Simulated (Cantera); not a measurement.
Input (Python, Cantera) and output of one run.

```python
import numpy as np
import cantera as ct

gas_names = """
    O2 F2
""".split()
cond_names = """
    Sr(a) SrF2(s) SrO(s)
""".split()


# ... load() reads the species with a 1 bar reference pressure and builds the phases ...
species = {s.name: s for s in load("nasa_gas.yaml", gas_names) + load("nasa_condensed.yaml", cond_names)}
T = 800
g = {n: (s.thermo.h(T) - T * s.thermo.s(T)) / (ct.gas_constant * T * np.log(10)) for n, s in species.items()}
valid = cond_names  # the entries whose range holds T


def stable(la, lb):
    # potentials (over RT ln 10) of the two non-metals from log10 p(O2) and log10 p(F2) in bar
    mu = {}
    mu["O"] = (g["O2"] + la) / 2
    mu["F"] = (g["F2"] + lb) / 2
    cost = {}
    for n in valid:
        c = species[n].composition
        cost[n] = (g[n] - sum(c.get(e, 0) * m for e, m in mu.items())) / c["Sr"]
    return min(cost, key=cost.get)


results = []
for lb in [1, -2.8, -6.6, -10.4, -14.1, -17.9, -21.7, -25.5, -29.3, -33.1, -36.9, -40.6, -44.4, -48.2, -52]:
    row = [stable(la, lb) for la in [-56, -53.2, -50.4, -47.6, -44.8, -42, -39.2, -36.4, -33.6, -30.8, -28, -25.2, -22.4, -19.6, -16.8, -14, -11.2, -8.4, -5.6, -2.8, 0]]
    results.append(row)
    print(f"{lb:6.1f}  " + " ".join(f"{valid.index(n):x}" for n in row))
print("key: " + ", ".join(f"{i:x} {n}" for i, n in enumerate(valid)))
```

Output:

```
   1.0  1 1 1 1 1 1 1 1 1 1 1 1 1 1 1 1 1 1 1 1 1
  -2.8  1 1 1 1 1 1 1 1 1 1 1 1 1 1 1 1 1 1 1 1 1
  -6.6  1 1 1 1 1 1 1 1 1 1 1 1 1 1 1 1 1 1 1 1 1
 -10.4  1 1 1 1 1 1 1 1 1 1 1 1 1 1 1 1 1 1 1 1 1
 -14.1  1 1 1 1 1 1 1 1 1 1 1 1 1 1 1 1 1 1 1 1 1
 -17.9  1 1 1 1 1 1 1 1 1 1 1 1 1 1 1 1 1 1 1 1 1
 -21.7  1 1 1 1 1 1 1 1 1 1 1 1 1 1 1 1 1 1 1 1 1
 -25.5  1 1 1 1 1 1 1 1 1 1 1 1 1 1 1 1 1 1 1 1 1
 -29.3  1 1 1 1 1 1 1 1 1 1 1 1 1 1 1 1 1 1 1 1 1
 -33.1  1 1 1 1 1 1 1 1 1 1 1 1 1 1 1 1 1 1 1 1 1
 -36.9  1 1 1 1 1 1 1 1 1 1 1 1 1 1 1 1 1 1 1 1 1
 -40.6  1 1 1 1 1 1 1 1 1 1 1 1 1 1 1 1 1 1 2 2 2
 -44.4  1 1 1 1 1 1 1 1 1 1 1 1 1 1 1 2 2 2 2 2 2
 -48.2  1 1 1 1 1 1 1 1 1 1 1 1 1 2 2 2 2 2 2 2 2
 -52.0  1 1 1 1 1 1 1 1 1 1 2 2 2 2 2 2 2 2 2 2 2
key: 0 Sr(a), 1 SrF2(s), 2 SrO(s)
```

Source: NASA polynomial tables (part measured, part estimated), evaluated in Cantera. Not in the tables: the peroxide, oxide halides.
